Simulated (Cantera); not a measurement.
**Reactions in the system B-F-O**

Standard-state values (1 bar) from the NASA 1993 polynomials, evaluated with Cantera. Values are per mole of reaction as written; species without (g) are pure solids or liquids, kept so even where they would boil at 1 bar.

O₃(g) + 2 B + BF₃(g) → B₃O₃F₃(g)

| T (K) | ΔH° (kJ) | ΔS° (J/K) | ΔG° (kJ) | log10 K |
|---|---|---|---|---|
| 300 | -1371.3 | -162.6 | -1322.5 | 230.27 |
| 523 | -1370.6 | -160.8 | -1286.5 | 128.49 |
| 573 | -1370.4 | -160.4 | -1278.5 | 116.54 |
| 623 | -1370.2 | -160.1 | -1270.4 | 106.52 |
| 673 | -1369.9 | -159.7 | -1262.5 | 97.98 |
| 723 | -1369.7 | -159.3 | -1254.5 | 90.63 |
| 773 | -1369.4 | -159.0 | -1246.5 | 84.23 |
| 823 | -1369.1 | -158.6 | -1238.6 | 78.61 |

2 B₃O₃F₃(g) → 3 O₂(g) + 6 B + 6 F(g)

```json
[
 {"T (K)": "300", "ΔH° (kJ)": "5206.7", "ΔS° (J/K)": "918.4", "ΔG° (kJ)": "4931.2", "log10 K": "-858.58"},
 {"T (K)": "523", "ΔH° (kJ)": "5217.1", "ΔS° (J/K)": "945.0", "ΔG° (kJ)": "4722.9", "log10 K": "-471.69"},
 {"T (K)": "573", "ΔH° (kJ)": "5218.6", "ΔS° (J/K)": "947.7", "ΔG° (kJ)": "4675.6", "log10 K": "-426.21"},
 {"T (K)": "623", "ΔH° (kJ)": "5219.8", "ΔS° (J/K)": "949.8", "ΔG° (kJ)": "4628.1", "log10 K": "-388.03"},
 {"T (K)": "673", "ΔH° (kJ)": "5220.9", "ΔS° (J/K)": "951.4", "ΔG° (kJ)": "4580.6", "log10 K": "-355.51"},
 {"T (K)": "723", "ΔH° (kJ)": "5221.8", "ΔS° (J/K)": "952.7", "ΔG° (kJ)": "4533.0", "log10 K": "-327.49"},
 {"T (K)": "773", "ΔH° (kJ)": "5222.5", "ΔS° (J/K)": "953.7", "ΔG° (kJ)": "4485.3", "log10 K": "-303.08"},
 {"T (K)": "823", "ΔH° (kJ)": "5223.1", "ΔS° (J/K)": "954.4", "ΔG° (kJ)": "4437.6", "log10 K": "-281.64"}
]
```
